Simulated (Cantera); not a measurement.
An isothermal, constant-pressure homogeneous reactor starts with 0.337 % C₂H₄, 0.683 % O₂, 99.0 % N₂, at 1525 K and 10.0 bar.

Cantera simulation using GRI-Mech 3.0 (53 species, 325 reactions); the numbers are that mechanism's predictions, not measurements. GRI-Mech 3.0 was tuned for natural gas; its chemistry of ethylene as a main component is partial and can be far from experiment.

x: mole fraction; the columns are a selection and need not sum to one.

| t (s) | x C₂H₄ | x O₂ | x CH₃ | x NO | x O | x C₂H₆ | x CH₄ |
|---|---|---|---|---|---|---|---|
| 5.00e-6 | 0.00336 | 0.00683 | 5.63e-9 | <1e-12 | 1.57e-9 | <1e-12 | 5.24e-11 |
| 1.95e-5 | 0.00335 | 0.00682 | 2.14e-6 | <1e-12 | 4.01e-7 | 2.73e-9 | 5.36e-8 |
| 7.58e-5 | 0.000368 | 0.00318 | 4.16e-5 | 8.22e-7 | 8.56e-6 | 6.70e-6 | 0.000297 |
| 0.000295 | 1.40e-5 | 0.000926 | 1.32e-5 | 1.83e-6 | 3.21e-6 | 1.44e-6 | 0.000155 |
| 0.00115 | ___ | ___ | ___ | 2.40e-6 | ___ | ___ | ___ |
| 0.00447 | 8.68e-7 | 6.41e-5 | 1.37e-6 | 2.37e-6 | 3.45e-8 | 1.38e-7 | 4.62e-5 |
| 0.0174 | 2.18e-7 | 1.78e-5 | 4.67e-7 | 2.25e-6 | 2.87e-9 | 2.59e-8 | 4.35e-5 |
| 0.0678 | 6.98e-8 | 3.10e-6 | 1.97e-7 | 2.09e-6 | 2.08e-10 | 5.35e-9 | 4.29e-5 |
| 0.264 | 5.98e-8 | ___ | ___ | ___ | 5.46e-12 | ___ | 4.18e-5 |
| 1.03 | 6.17e-8 | 2.38e-12 | 1.22e-7 | 8.07e-7 | 2.72e-12 | 2.07e-9 | 3.86e-5 |
| 4.00 | 4.99e-8 | 2.19e-12 | 9.31e-8 | 2.67e-7 | 2.60e-12 | 1.21e-9 | 2.99e-5 |

Question: Complete the blanks.

Answer: 
- 0.00115, x C₂H₄: 2.15e-6
- 0.00115, x O₂: 0.000222
- 0.00115, x CH₃: 4.05e-6
- 0.00115, x O: 4.71e-7
- 0.00115, x C₂H₆: 4.05e-7
- 0.00115, x CH₄: 6.34e-5
- 0.264, x O₂: 4.01e-8
- 0.264, x CH₃: 1.43e-7
- 0.264, x NO: 1.72e-6
- 0.264, x C₂H₆: 2.85e-9
